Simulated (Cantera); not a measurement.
## Stirred combustor or abatement burner

A perfectly stirred reactor is fed with 12.3 % CH₃OH, 18.4 % O₂, 69.3 % N₂, at 1.00 atm; it is adiabatic with a 473 K inlet, and is followed from long to short residence time, starting on the burning branch (τ in s: 0.071, 0.03, 0.012, 0.0052, 0.0022, 0.00091, 0.00038, 0.00016, 6.6e-05, 2.8e-05).

Cantera simulation using GRI-Mech 3.0 (53 species, 325 reactions); the numbers are that mechanism's predictions, not measurements. GRI-Mech 3.0 was tuned for natural gas; its chemistry of methanol as a main component is partial and can be far from experiment.

| τ (s) | T (K) | x CH₃OH | x O₂ | x CH₂CO | x H₂O₂ | x CH₂ | x HO₂ |
|---|---|---|---|---|---|---|---|
| 0.071 | 2280 | 1.00e-6 | 0.00872 | 1.71e-10 | 9.59e-8 | 2.72e-8 | 1.22e-6 |
| 0.030 | 2260 | 2.07e-6 | 0.0100 | 3.29e-10 | 1.08e-7 | 4.79e-8 | 1.50e-6 |
| 0.012 | 2223 | 4.19e-6 | 0.0121 | 6.36e-10 | 1.30e-7 | 8.13e-8 | 2.06e-6 |
| 0.0052 | 2174 | 7.67e-6 | 0.0145 | 1.27e-9 | 1.64e-7 | 1.41e-7 | 3.00e-6 |
| 0.0022 | 2113 | 1.43e-5 | 0.0173 | 3.07e-9 | 2.16e-7 | 2.87e-7 | 4.68e-6 |
| 0.00091 | 2043 | 2.79e-5 | 0.0204 | 8.95e-9 | 2.93e-7 | 6.49e-7 | 7.51e-6 |
| 0.00038 | 1973 | 5.81e-5 | 0.0237 | 3.01e-8 | 3.98e-7 | 1.48e-6 | 1.23e-5 |
| 0.00016 | 1904 | 0.000134 | 0.0279 | 1.24e-7 | 5.43e-7 | 3.36e-6 | 2.25e-5 |
| 6.6e-5 | 1814 | 0.000418 | 0.0365 | 8.18e-7 | 8.75e-7 | 8.01e-6 | 6.46e-5 |
| 2.8e-5 | 473 | 0.123 | 0.184 | <1e-12 | <1e-12 | <1e-12 | <1e-12 |
x: mole fraction; the columns are a selection and need not sum to one.
